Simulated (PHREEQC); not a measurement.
Predominance of Fe at 25 °C: total Fe 3e-05 mol/kgw, in an inert sodium salt; pH is set by adding NaOH or an inert acid, and the ionic strength runs from 0.10 to 0.23 mol/kgw over the map. No CO2 enters from the air. The second axis is log10 of total F in mol/kgw; Fe is present as Fe(3), under 0.21 atm of O2. Solids allowed: Hematite. Others were left out.  Each point names the form that holds most of the Fe.

Equilibrium calculation in PHREEQC: ion-association model, wateq4f.dat.

```
log total F | pH from 1 to 9 in steps of 0.5
  -2.6 | ccdaaaaaaaaaaaaaa
 -2.93 | ccaaaaaaaaaaaaaaa
 -3.27 | ccaaaaaaaaaaaaaaa
  -3.6 | caaaaaaaaaaaaaaaa
 -3.93 | baaaaaaaaaaaaaaaa
 -4.27 | baaaaaaaaaaaaaaaa
  -4.6 | baaaaaaaaaaaaaaaa
 -4.93 | baaaaaaaaaaaaaaaa
 -5.27 | baaaaaaaaaaaaaaaa
  -5.6 | baaaaaaaaaaaaaaaa
 -5.93 | baaaaaaaaaaaaaaaa
 -6.27 | baaaaaaaaaaaaaaaa
  -6.6 | baaaaaaaaaaaaaaaa
```

Key: a = Hematite (solid), b = Fe+3, c = FeF+2, d = FeF2+.

Phases and species missing from the database can't appear, and slow reactions may keep a real system off this map. Fluoro complexes past AlF4- and FeF3 are missing from the database.
